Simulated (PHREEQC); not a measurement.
**Arsenic or selenium liquor**

Solution (20 °C): 0.00085 mol/kgw Na2SeO4, 0.0072 mol/kgw NaOH and 0.00015 mol/kgw FeCl3. Closed to the air; pH follows from the charge balance.

Computed with PHREEQC (ion-association model, wateq4f.dat).

Give the saturation index SI = log(IAP/K) of Hematite (Fe2O3), Fe(OH)3(a) (Fe(OH)3), Goethite (FeOOH), before anything precipitates. Which could form?

Hematite +16.00; Fe(OH)3(a) +1.30; Goethite +7.01. Supersaturated: Hematite, Fe(OH)3(a), Goethite. (pH 11.94.)

A positive SI says that a solid can form, not how fast.
